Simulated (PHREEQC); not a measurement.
Consider water at 20 °C with 0.023 mol ZnSO4, 0.03 mol CaCl2 and 0.00042 mol Na2SO4 per kg of water. Closed to the air; pH follows from the charge balance.

Model: ion-association model, phreeqc.dat, run in PHREEQC.

Task: Give the saturation index SI = log(IAP/K) of Gypsum (CaSO4:2H2O), Zn(OH)2(e) (Zn(OH)2), before anything precipitates. Which could form?

Result: Gypsum +0.12; Zn(OH)2(e) -2.64. Supersaturated: Gypsum. (pH 5.55.)
